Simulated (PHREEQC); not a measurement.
PHREEQC input (ion-association model, wateq4f.dat):

```
SOLUTION 1
  temp 32
  units mmol/kgw
  pH 7 charge
  Na 2.7
  C(4) 0.67
  K 1.34
END
```

Output (species under 1e-08 mol/kgw left out):

```
Initial solution 1.

-----------------------------Solution composition------------------------------

	Elements           Molality       Moles

	C(4)              6.700e-04   6.700e-04
	K                 1.340e-03   1.340e-03
	Na                2.700e-03   2.700e-03

----------------------------Description of solution----------------------------

                                       pH  =  11.186      Charge balance
                                       pe  =   4.000
                        Activity of water  =   1.000
                 Ionic strength (mol/kgw)  =   4.591e-03
                       Mass of water (kg)  =   1.000e+00
                 Total alkalinity (eq/kg)  =   4.040e-03
                       Total CO2 (mol/kg)  =   6.700e-04
                       Temperature (°C)  =  32.00
                  Electrical balance (eq)  =  -1.562e-13
 Percent error, 100*(Cat-|An|)/(Cat+|An|)  =  -0.00
                               Iterations  =   8
                                  Total H  = 1.110152e+02
                                  Total O  = 5.551098e+01

----------------------------Distribution of species----------------------------

                                               Log       Log       Log    mole V
   Species          Molality    Activity  Molality  Activity     Gamma  cm³/mol

   OH-             2.757e-03   2.559e-03    -2.559    -2.592    -0.032     (0)
   H2O             5.551e+01   9.999e-01     1.744    -0.000     0.000     18.11
C(4)          6.700e-04
   CO3-2           5.820e-04   4.365e-04    -3.235    -3.360    -0.125     (0)
   HCO3-           5.733e-05   5.336e-05    -4.242    -4.273    -0.031     (0)
   NaCO3-          3.060e-05   2.848e-05    -4.514    -4.546    -0.031     (0)
   NaHCO3          7.436e-08   7.444e-08    -7.129    -7.128     0.000     (0)
K             1.340e-03
   K+              1.340e-03   1.244e-03    -2.873    -2.905    -0.032     (0)
Na            2.700e-03
   Na+             2.669e-03   2.481e-03    -2.574    -2.605    -0.032     (0)
   NaCO3-          3.060e-05   2.848e-05    -4.514    -4.546    -0.031     (0)
   NaHCO3          7.436e-08   7.444e-08    -7.129    -7.128     0.000     (0)

------------------------------Saturation indices-------------------------------

  Phase               SI** log IAP   log K(305 K,   1 atm)

  CO2(g)           -7.59     -9.14   -1.55  CO2
  H2(g)           -30.37    -33.55   -3.18  H2
  H2O(g)           -1.33     -0.00    1.33  H2O
  Nahcolite        -6.39     -6.88   -0.49  NaHCO3
  Natron           -7.53     -8.57   -1.05  Na2CO3:10H2O
  O2(g)           -20.13    -23.07   -2.94  O2
  Thermonatrite    -8.65     -8.57    0.08  Na2CO3:H2O
  Trona           -14.35    -15.45   -1.10  NaHCO3:Na2CO3:2H2O

**For a gas, SI = log10(fugacity). Fugacity = pressure * phi / 1 atm.
  For ideal gases, phi = 1.
```

No solid was allowed to form. Species that the database lacks are ignored. Rows of some solids may be left out of the saturation table. The pe isn't typed and stays at its default of 4, so the indices of metals, sulfur and redox gases mean little. Solids whose constants lack an enthalpy keep their 25 °C log K in the table.
